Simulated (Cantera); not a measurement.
A Cantera script and what it prints.

```python
import numpy as np
import cantera as ct

gas_names = """
    H HO2 H2 H2O H2O2 O OH O2 O3 Si SiH SiH2 SiH3 SiH4 SiO SiO2 Si2 Si3
""".split()
cond_names = """
    H2O(s) H2O(L) Si(cr) Si(L) SiO2(Lqz) SiO2(hqz) SiO2(L)
""".split()


# ... load() reads the species with a 1 bar reference pressure and builds the phases ...
atoms = {
    'SiH4': {'Si': 1, 'H': 4},
    'O3': {'O': 3},
    'H2': {'H': 2},
}
top_T = {}  # K; cautious upper limits of use, not melting points


# ... equilibrate(T, P, feed) seeds the gas with the atoms and calls Mixture.equilibrate('TP', solver="vcs", rtol=1e-11, max_steps=5000) ...
results = []
P = 133.322  # Pa
for T in [798, 898, 998, 1098, 1198, 1298, 1398, 1498, 1598, 1698, 1798, 1898, 1998]:
    for m in [0.3, 0.35, 0.42, 0.5, 0.59, 0.7, 0.83, 0.98, 1.2, 1.4, 1.6, 1.9, 2.3]:
        feed = {'SiH4': 1, 'O3': m, 'H2': 10}  # mol
        mix = equilibrate(T, P, feed)
        results.append((T, P, feed, dict(zip(mix.species_names, mix.species_moles))))

for T, P, feed, n in results:
    print(f"{T:7g} {feed['O3']:10.4g}  " + (" + ".join(c for c in cond_names if n.get(c, 0) > 1e-12) or "gas only"))
```

Result:

```
    798        0.3  Si(cr) + SiO2(Lqz)
    798       0.35  Si(cr) + SiO2(Lqz)
    798       0.42  Si(cr) + SiO2(Lqz)
    798        0.5  Si(cr) + SiO2(Lqz)
    798       0.59  Si(cr) + SiO2(Lqz)
    798        0.7  SiO2(Lqz)
    798       0.83  SiO2(Lqz)
    798       0.98  SiO2(Lqz)
    798        1.2  SiO2(Lqz)
    798        1.4  SiO2(Lqz)
    798        1.6  SiO2(Lqz)
    798        1.9  SiO2(Lqz)
    798        2.3  SiO2(Lqz)
    898        0.3  Si(cr) + SiO2(hqz)
    898       0.35  Si(cr) + SiO2(hqz)
    898       0.42  Si(cr) + SiO2(hqz)
    898        0.5  Si(cr) + SiO2(hqz)
    898       0.59  Si(cr) + SiO2(hqz)
    898        0.7  SiO2(hqz)
    898       0.83  SiO2(hqz)
    898       0.98  SiO2(hqz)
    898        1.2  SiO2(hqz)
    898        1.4  SiO2(hqz)
    898        1.6  SiO2(hqz)
    898        1.9  SiO2(hqz)
    898        2.3  SiO2(hqz)
    998        0.3  Si(cr) + SiO2(hqz)
    998       0.35  Si(cr) + SiO2(hqz)
    998       0.42  Si(cr) + SiO2(hqz)
    998        0.5  Si(cr) + SiO2(hqz)
    998       0.59  Si(cr) + SiO2(hqz)
    998        0.7  SiO2(hqz)
    998       0.83  SiO2(hqz)
    998       0.98  SiO2(hqz)
    998        1.2  SiO2(hqz)
    998        1.4  SiO2(hqz)
    998        1.6  SiO2(hqz)
    998        1.9  SiO2(hqz)
    998        2.3  SiO2(hqz)
   1098        0.3  Si(cr) + SiO2(hqz)
   1098       0.35  Si(cr) + SiO2(hqz)
   1098       0.42  Si(cr) + SiO2(hqz)
   1098        0.5  Si(cr) + SiO2(hqz)
   1098       0.59  Si(cr) + SiO2(hqz)
   1098        0.7  SiO2(hqz)
   1098       0.83  SiO2(hqz)
   1098       0.98  SiO2(hqz)
   1098        1.2  SiO2(hqz)
   1098        1.4  SiO2(hqz)
   1098        1.6  SiO2(hqz)
   1098        1.9  SiO2(hqz)
   1098        2.3  SiO2(hqz)
   1198        0.3  Si(cr) + SiO2(hqz)
   1198       0.35  Si(cr) + SiO2(hqz)
   1198       0.42  Si(cr) + SiO2(hqz)
   1198        0.5  Si(cr) + SiO2(hqz)
   1198       0.59  Si(cr) + SiO2(hqz)
   1198        0.7  SiO2(hqz)
   1198       0.83  SiO2(hqz)
   1198       0.98  SiO2(hqz)
   1198        1.2  SiO2(hqz)
   1198        1.4  SiO2(hqz)
   1198        1.6  SiO2(hqz)
   1198        1.9  SiO2(hqz)
   1198        2.3  SiO2(hqz)
   1298        0.3  Si(cr) + SiO2(hqz)
   1298       0.35  Si(cr) + SiO2(hqz)
   1298       0.42  Si(cr) + SiO2(hqz)
   1298        0.5  Si(cr) + SiO2(hqz)
   1298       0.59  Si(cr) + SiO2(hqz)
   1298        0.7  SiO2(hqz)
   1298       0.83  SiO2(hqz)
   1298       0.98  SiO2(hqz)
   1298        1.2  SiO2(hqz)
   1298        1.4  SiO2(hqz)
   1298        1.6  SiO2(hqz)
   1298        1.9  SiO2(hqz)
   1298        2.3  SiO2(hqz)
   1398        0.3  Si(cr) + SiO2(hqz)
   1398       0.35  Si(cr) + SiO2(hqz)
   1398       0.42  Si(cr) + SiO2(hqz)
   1398        0.5  SiO2(hqz)
   1398       0.59  SiO2(hqz)
   1398        0.7  SiO2(hqz)
   1398       0.83  SiO2(hqz)
   1398       0.98  SiO2(hqz)
   1398        1.2  SiO2(hqz)
   1398        1.4  SiO2(hqz)
   1398        1.6  SiO2(hqz)
   1398        1.9  SiO2(hqz)
   1398        2.3  SiO2(hqz)
   1498        0.3  Si(cr)
   1498       0.35  SiO2(hqz)
   1498       0.42  SiO2(hqz)
   1498        0.5  SiO2(hqz)
   1498       0.59  SiO2(hqz)
   1498        0.7  SiO2(hqz)
   1498       0.83  SiO2(hqz)
   1498       0.98  SiO2(hqz)
   1498        1.2  SiO2(hqz)
   1498        1.4  SiO2(hqz)
   1498        1.6  SiO2(hqz)
   1498        1.9  SiO2(hqz)
   1498        2.3  SiO2(hqz)
   1598        0.3  Si(cr)
   1598       0.35  SiO2(hqz)
   1598       0.42  SiO2(hqz)
   1598        0.5  SiO2(hqz)
   1598       0.59  SiO2(hqz)
   1598        0.7  SiO2(hqz)
   1598       0.83  SiO2(hqz)
   1598       0.98  SiO2(hqz)
   1598        1.2  SiO2(hqz)
   1598        1.4  SiO2(hqz)
   1598        1.6  SiO2(hqz)
   1598        1.9  SiO2(hqz)
   1598        2.3  SiO2(hqz)
   1698        0.3  Si(L)
   1698       0.35  SiO2(L)
   1698       0.42  SiO2(L)
   1698        0.5  SiO2(L)
   1698       0.59  SiO2(L)
   1698        0.7  SiO2(L)
   1698       0.83  SiO2(L)
   1698       0.98  SiO2(L)
   1698        1.2  SiO2(L)
   1698        1.4  SiO2(L)
   1698        1.6  SiO2(L)
   1698        1.9  SiO2(L)
   1698        2.3  SiO2(L)
   1798        0.3  Si(L)
   1798       0.35  gas only
   1798       0.42  SiO2(L)
   1798        0.5  SiO2(L)
   1798       0.59  SiO2(L)
   1798        0.7  SiO2(L)
   1798       0.83  SiO2(L)
   1798       0.98  SiO2(L)
   1798        1.2  SiO2(L)
   1798        1.4  SiO2(L)
   1798        1.6  SiO2(L)
   1798        1.9  SiO2(L)
   1798        2.3  SiO2(L)
   1898        0.3  gas only
   1898       0.35  gas only
   1898       0.42  gas only
   1898        0.5  gas only
   1898       0.59  gas only
   1898        0.7  gas only
   1898       0.83  SiO2(L)
   1898       0.98  SiO2(L)
   1898        1.2  SiO2(L)
   1898        1.4  SiO2(L)
   1898        1.6  SiO2(L)
   1898        1.9  SiO2(L)
   1898        2.3  SiO2(L)
   1998        0.3  gas only
   1998       0.35  gas only
   1998       0.42  gas only
   1998        0.5  gas only
   1998       0.59  gas only
   1998        0.7  gas only
   1998       0.83  gas only
   1998       0.98  gas only
   1998        1.2  gas only
   1998        1.4  gas only
   1998        1.6  gas only
   1998        1.9  gas only
   1998        2.3  SiO2(L)
```

These are equilibrium values from Cantera (NASA tables, ideal gas, pure condensed phases), not measurements of a reactor. Mutual solubility and eutectic melting of coexisting phases are not modelled. The tables hold silica as quartz up to 1696 K and as liquid above; real silica turns to tridymite and cristobalite and melts near 1996 K.
